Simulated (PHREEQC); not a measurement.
Part of a PHREEQC output (Pitzer model, pitzer.dat) (species under 1e-09 mol/kgw left out):

```
Initial solution 1.

-----------------------------Solution composition------------------------------

	Elements           Molality       Moles

	Ba                3.000e-03   3.000e-03
	C(4)              4.400e-04   4.400e-04
	Cl                1.000e-02   1.000e-02
	K                 4.000e-03   4.000e-03

----------------------------Description of solution----------------------------

                                       pH  =   4.856      Charge balance
                                       pe  =   4.000
    Specific Conductance (µS/cm,  25°C)  = 1307
                        Density (g/cm³)  =   0.99779
                               Volume (L)  =   1.00316
                        Activity of water  =   1.000
                 Ionic strength (mol/kgw)  =   1.302e-02
                       Mass of water (kg)  =   1.000e+00
                 Total alkalinity (eq/kg)  =   4.195e-16
                       Total CO2 (mol/kg)  =   4.400e-04
                       Temperature (°C)  =  25.00
                  Electrical balance (eq)  =   1.865e-12
 Percent error, 100*(Cat-|An|)/(Cat+|An|)  =   0.00
                               Iterations  =  11
                         Gamma iterations  =   3
                      Osmotic coefficient  =   0.94531
                         Density of water  =   0.99704
                                  Total H  = 1.110125e+02
                                  Total O  = 5.550711e+01

----------------------------Distribution of species----------------------------

                                                    MacInnes  MacInnes
                                MacInnes       Log       Log       Log    mole V
   Species          Molality    Activity  Molality  Activity     Gamma  cm³/mol

   H+              1.568e-05   1.395e-05    -4.805    -4.856    -0.051      0.00
   H2O             5.551e+01   9.997e-01     1.744    -0.000     0.000     18.07
Ba            3.000e-03
   Ba+2            3.000e-03   1.874e-03    -2.523    -2.727    -0.204    -12.49
C(4)          4.400e-04
   CO2             4.243e-04   4.244e-04    -3.372    -3.372     0.000     34.43
   HCO3-           1.568e-05   1.386e-05    -4.805    -4.858    -0.053     24.84
Cl            1.000e-02
   Cl-             1.000e-02   8.895e-03    -2.000    -2.051    -0.051     18.15
K             4.000e-03
   K+              4.000e-03   3.545e-03    -2.398    -2.450    -0.052      9.08

------------------------------Saturation indices-------------------------------

  Phase               SI** log IAP   log K(298 K,   1 atm)

  CO2(g)           -1.90     -3.37   -1.47  CO2
  H2O(g)           -1.50     -0.00    1.50  H2O
  Kalicinite       -7.71    -17.65   -9.94  KHCO3
  Sylvite          -5.40     -4.50    0.90  KCl

**For a gas, SI = log10(fugacity). Fugacity = pressure * phi / 1 atm.
  For ideal gases, phi = 1.
```

Problem. What share of the C does its main species hold, and what mean charge does dissolved C carry?

Solution. CO2 holds 96 % of the C; over all its species the charge per C is -0.04.

No solid was allowed to form. Rows of some solids may be left out of the saturation table. The pe isn't typed and stays at its default of 4, so the indices of metals, sulfur and redox gases mean little.
